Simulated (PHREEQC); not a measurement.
Part of a PHREEQC output (ion-association model, wateq4f.dat) (species under 1e-09 mol/kgw left out):

```
Initial solution 1.

-----------------------------Solution composition------------------------------

	Elements           Molality       Moles

	Cl                8.600e-03   8.600e-03
	Na                2.400e-03   2.400e-03
	Pb                4.300e-03   4.300e-03
	S(6)              1.200e-03   1.200e-03

----------------------------Description of solution----------------------------

                                       pH  =   5.195      Charge balance
                                       pe  =   4.000
                        Activity of water  =   1.000
                 Ionic strength (mol/kgw)  =   1.313e-02
                       Mass of water (kg)  =   1.000e+00
                 Total alkalinity (eq/kg)  =  -1.303e-17
                       Temperature (°C)  =  30.00
                  Electrical balance (eq)  =   3.083e-16
 Percent error, 100*(Cat-|An|)/(Cat+|An|)  =   0.00
                               Iterations  =   7
                                  Total H  = 1.110124e+02
                                  Total O  = 5.551102e+01

----------------------------Distribution of species----------------------------

                                               Log       Log       Log    mole V
   Species          Molality    Activity  Molality  Activity     Gamma  cm³/mol

   H+              7.071e-06   6.389e-06    -5.151    -5.195    -0.044      0.00
   OH-             2.553e-09   2.264e-09    -8.593    -8.645    -0.052     (0)
   H2O             5.551e+01   9.997e-01     1.744    -0.000     0.000     18.09
Cl            8.600e-03
   Cl-             7.898e-03   7.009e-03    -2.102    -2.154    -0.052     (0)
   PbCl+           6.894e-04   6.132e-04    -3.162    -3.212    -0.051     (0)
   PbCl2           6.195e-06   6.214e-06    -5.208    -5.207     0.001     (0)
   PbCl3-          4.009e-08   3.566e-08    -7.397    -7.448    -0.051     (0)
Na            2.400e-03
   Na+             2.394e-03   2.133e-03    -2.621    -2.671    -0.050     (0)
   NaSO4-          5.501e-06   4.914e-06    -5.260    -5.309    -0.049     (0)
Pb            4.300e-03
   Pb+2            3.108e-03   1.946e-03    -2.507    -2.711    -0.203     (0)
   PbCl+           6.894e-04   6.132e-04    -3.162    -3.212    -0.051     (0)
   PbSO4           4.860e-04   4.875e-04    -3.313    -3.312     0.001     (0)
   PbOH+           6.673e-06   5.935e-06    -5.176    -5.227    -0.051     (0)
   PbCl2           6.195e-06   6.214e-06    -5.208    -5.207     0.001     (0)
   Pb(SO4)2-2      1.821e-06   1.140e-06    -5.740    -5.943    -0.203     (0)
   Pb2OH+3         7.419e-07   2.585e-07    -6.130    -6.588    -0.458     (0)
   PbCl3-          4.009e-08   3.566e-08    -7.397    -7.448    -0.051     (0)
S(6)          1.200e-03
   SO4-2           7.045e-04   4.456e-04    -3.152    -3.351    -0.199     (0)
   PbSO4           4.860e-04   4.875e-04    -3.313    -3.312     0.001     (0)
   NaSO4-          5.501e-06   4.914e-06    -5.260    -5.309    -0.049     (0)
   Pb(SO4)2-2      1.821e-06   1.140e-06    -5.740    -5.943    -0.203     (0)
   HSO4-           3.475e-07   3.094e-07    -6.459    -6.510    -0.050     (0)

------------------------------Saturation indices-------------------------------

  Phase               SI** log IAP   log K(303 K,   1 atm)

  Anglesite         1.70     -6.06   -7.76  PbSO4
  Cotunnite        -2.32     -7.02   -4.70  PbCl2
  H2(g)           -18.39    -21.56   -3.17  H2
  H2O(g)           -1.38     -0.00    1.38  H2O
  Halite           -6.42     -4.83    1.59  NaCl
  Larnakite         1.97      1.62   -0.36  PbO:PbSO4
  Litharge         -4.84      7.68   12.52  PbO
  Massicot         -5.03      7.68   12.71  PbO
  Minium          -31.02     41.42   72.45  Pb3O4
  Mirabilite       -7.81     -8.69   -0.88  Na2SO4:10H2O
  O2(g)           -44.75    -47.67   -2.93  O2
  Pb(OH)2          -0.30      7.68    7.98  Pb(OH)2
  Pb2O(OH)2       -10.84     15.36   26.20  PbO:Pb(OH)2
  Pb2O3           -27.30     33.74   61.04  Pb2O3
  Pb3O2SO4         -0.86      9.29   10.15  PbSO4:2PbO
  Pb4(OH)6SO4      -4.13     16.97   21.10  Pb4(OH)6SO4
  Pb4O3SO4         -4.70     16.97   21.68  PbSO4:3PbO
  PbMetal         -14.99    -10.71    4.27  Pb
  PbO:0.3H2O       -5.30      7.68   12.98  PbO:0.33H2O
  Plattnerite     -22.38     26.07   48.44  PbO2
  Thenardite       -8.51     -8.69   -0.19  Na2SO4

**For a gas, SI = log10(fugacity). Fugacity = pressure * phi / 1 atm.
  For ideal gases, phi = 1.
```

Problem. What share of the S does its main species hold, and what mean charge does dissolved S carry?

Solution. SO4-2 holds 59 % of the S; over all its species the charge per S is -1.18.

No solid was allowed to form. Examples of supersaturated solids here: Anglesite, Larnakite. Others may be too. Rows of some solids may be left out of the saturation table. The pe isn't typed and stays at its default of 4, so the indices of metals, sulfur and redox gases mean little.
